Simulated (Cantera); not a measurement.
A perfectly stirred reactor is fed with 5.56 % C2H6, 19.9 % O2, 74.6 % N2, at 1.00 bar; it is adiabatic with a 500 K inlet, and is followed from long to short residence time, starting on the burning branch (τ in s: 0.021, 0.013, 0.0078, 0.0047, 0.0028, 0.0017, 0.001, 0.00062, 0.00037, 0.00022, 0.00014, 8.1e-05, 4.9e-05).

Cantera simulation using GRI-Mech 3.0 (53 species, 325 reactions); the numbers are that mechanism's predictions, not measurements.

x: mole fraction; the columns are a selection and need not sum to one.

```tsv
τ (s)	T (K)	x C2H6	x O2	x CO2	x N2O	x CH3	x HCO	x CO
0.021	2297	6.57e-7	0.0132	0.0885	1.87e-7	3.03e-6	1.15e-7	0.0182
0.013	2278	1.05e-6	0.0143	0.0867	1.78e-7	4.15e-6	1.82e-7	0.0197
0.0078	2252	1.70e-6	0.0156	0.0846	1.67e-7	5.76e-6	2.98e-7	0.0216
0.0047	2222	___	___	0.0823	1.56e-7	___	___	___
0.0028	2188	___	0.0185	0.0797	1.46e-7	___	___	0.0260
0.0017	2153	6.96e-6	0.0200	0.0772	1.38e-7	1.65e-5	1.31e-6	0.0282
0.0010	2114	1.13e-5	0.0217	0.0745	1.30e-7	2.49e-5	2.19e-6	0.0305
0.00062	2078	1.76e-5	0.0233	0.0720	1.24e-7	3.69e-5	3.50e-6	0.0326
0.00037	2039	2.88e-5	0.0252	0.0691	1.18e-7	5.76e-5	5.81e-6	0.0351
0.00022	1999	4.87e-5	0.0274	0.0657	1.13e-7	9.31e-5	9.73e-6	0.0381
0.00014	1963	8.01e-5	0.0301	0.0618	1.08e-7	0.000147	1.54e-5	0.0415
8.1e-5	1910	0.000163	0.0351	0.0544	9.89e-8	0.000282	2.75e-5	0.0478
4.9e-5	500	0.0556	0.199	<1e-12	<1e-12	<1e-12	<1e-12	<1e-12
```

### Question
Fill in the missing entries.

### Answer

- 0.0047, x C2H6: 2.74e-6
- 0.0047, x O2: 0.0170
- 0.0047, x CH3: 8.02e-6
- 0.0047, x HCO: 4.85e-7
- 0.0047, x CO: 0.0237
- 0.0028, x C2H6: 4.41e-6
- 0.0028, x CH3: 1.15e-5
- 0.0028, x HCO: 8.03e-7
